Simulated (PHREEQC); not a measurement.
Make-up at 20 °C: 0.01 mol H2SO4, 0.0025 mol CuSO4 and 0.00031 mol Na2SO4 per kg of water. Closed to the air; pH follows from the charge balance.

Computed with PHREEQC (ion-association model, phreeqc.dat).

| quantity | before | after |
|---|---|---|
| pH | 1.88 | 1.87 |
| ionic strength (mol/kgw) | 0.0278 | 0.0494 |
| SO4-2 (mol/kgw) | 0.00699 | 0.00629 |
| HSO4- (mol/kgw) | 0.00507 | 0.00420 |

**Question.** What was changed between the two runs?
(A) 0.00016 mol/kgw NaOH added
(B) temperature from 20 to 5 °C
(C) CuSO4 left out
(D) diluted 2-fold with water
(E) 0.0087 mol/kgw Sr(NO3)2 added

**Answer.** E, 0.0087 mol/kgw Sr(NO3)2 added

No solid was allowed to form. Some of these states are supersaturated (in Celestite, for instance).
